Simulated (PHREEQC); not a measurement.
PHREEQC input (ion-association model, phreeqc.dat):

```
SOLUTION 1
  temp 30
  units mol/kgw
  pH 7 charge
  F 0.006388
  Na 0.0016
  Si 9.8e-05
  N(-3) 0.000196
  S(6) 0.12
END
```

Output:

```
Initial solution 1.

-----------------------------Solution composition------------------------------

	Elements           Molality       Moles

	F                 6.388e-03   6.388e-03
	N(-3)             1.960e-04   1.960e-04
	Na                1.600e-03   1.600e-03
	S(6)              1.200e-01   1.200e-01
	Si                9.800e-05   9.800e-05

----------------------------Description of solution----------------------------

                                       pH  =   0.953      Charge balance
                                       pe  =   4.000
    Specific Conductance (µS/cm,  30°C)  = 50182
                        Density (g/cm³)  =   1.00303
                               Volume (L)  =   1.00888
                        Activity of water  =   0.995
                 Ionic strength (mol/kgw)  =   1.599e-01
                       Mass of water (kg)  =   1.000e+00
                 Total alkalinity (eq/kg)  =  -2.446e-01
                       Temperature (°C)  =  30.00
                  Electrical balance (eq)  =  -1.442e-15
 Percent error, 100*(Cat-|An|)/(Cat+|An|)  =  -0.00
                               Iterations  =  19
                                  Total H  = 1.112578e+02
                                  Total O  = 5.598643e+01

----------------------------Distribution of species----------------------------

                                               Log       Log       Log    mole V
   Species          Molality    Activity  Molality  Activity     Gamma  cm³/mol

   H+              1.383e-01   1.113e-01    -0.859    -0.953    -0.094      0.00
   OH-             1.816e-13   1.313e-13   -12.741   -12.882    -0.141     -3.41
   H2O             5.551e+01   9.955e-01     1.744    -0.002     0.000     18.09
F             6.388e-03
   HF              6.073e-03   6.301e-03    -2.217    -2.201     0.016     12.71
   F-              4.766e-05   3.446e-05    -4.322    -4.463    -0.141     -0.92
   SiF6-2          4.415e-05   1.408e-05    -4.355    -4.851    -0.496     44.28
   HF2-            1.144e-06   8.635e-07    -5.941    -6.064    -0.122     22.62
   NaF             2.244e-08   2.328e-08    -7.649    -7.633     0.016      7.44
H(0)          1.610e-13
   H2              8.051e-14   8.353e-14   -13.094   -13.078     0.016     28.60
N(-3)         1.960e-04
   NH4+            1.824e-04   1.277e-04    -3.739    -3.894    -0.155     18.36
   NH4SO4-         1.361e-05   1.027e-05    -4.866    -4.988    -0.122     39.65
   NH3             8.916e-13   9.251e-13   -12.050   -12.034     0.016     24.59
Na            1.600e-03
   Na+             1.550e-03   1.174e-03    -2.810    -2.930    -0.121     -0.76
   NaSO4-          4.998e-05   3.789e-05    -4.301    -4.421    -0.120     16.97
   NaF             2.244e-08   2.328e-08    -7.649    -7.633     0.016      7.44
   NaOH            1.485e-26   1.541e-26   -25.828   -25.812     0.016     (0)
O(0)          0.000e+00
   O2              0.000e+00   0.000e+00   -64.657   -64.641     0.016     30.77
S(6)          1.200e-01
   HSO4-           1.001e-01   7.552e-02    -1.000    -1.122    -0.122     40.92
   SO4-2           1.986e-02   6.243e-03    -1.702    -2.205    -0.503     16.52
   NaSO4-          4.998e-05   3.789e-05    -4.301    -4.421    -0.120     16.97
   NH4SO4-         1.361e-05   1.027e-05    -4.866    -4.988    -0.122     39.65
Si            9.800e-05
   H4SiO4          5.385e-05   5.587e-05    -4.269    -4.253     0.016     51.69
   SiF6-2          4.415e-05   1.408e-05    -4.355    -4.851    -0.496     44.28
   H3SiO4-         1.194e-13   8.757e-14   -12.923   -13.058    -0.135     28.43
   H2SiO4-2        2.222e-25   7.340e-26   -24.653   -25.134    -0.481     (0)

------------------------------Saturation indices-------------------------------

  Phase               SI** log IAP   log K(303 K,   1 atm)

  Chalcedony       -0.75     -4.25   -3.49  SiO2
  H2(g)            -9.97    -13.08   -3.11  H2
  H2O(g)           -1.38     -0.00    1.38  H2O
  NH3(g)          -13.73    -12.03    1.69  NH3
  O2(g)           -61.71    -64.64   -2.93  O2
  Quartz           -0.34     -4.25   -3.91  SiO2
  SiO2(a)          -1.58     -4.25   -2.67  SiO2

**For a gas, SI = log10(fugacity). Fugacity = pressure * phi / 1 atm.
  For ideal gases, phi = 1.
```

This is a speciation only: nothing precipitates in the calculation. Complexes and solids missing from the database can't appear. SiF6-2 is the database's only silicon fluoride. Rows of some solids may be left out of the saturation table. The pe isn't typed and stays at its default of 4, so the indices of metals, sulfur and redox gases mean little.
